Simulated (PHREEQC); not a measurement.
## Copper plating or etch bath

Make-up at 15 °C: 0.0014 mol/kgw Cu(NO3)2, 0.071 mol/kgw HNO3 and 4.5e-05 mol/kgw FeCl3. Closed to the air; pH follows from the charge balance.

All values are PHREEQC results (ion-association model, phreeqc.dat), not measurements.

### Question
Give the saturation index SI = log(IAP/K) of Hematite (Fe2O3), Goethite (FeOOH), before anything precipitates. Which could form?

### Answer
Hematite +0.48; Goethite -0.74. Supersaturated: Hematite. (pH 1.23.)

A positive SI says that a solid can form, not how fast.
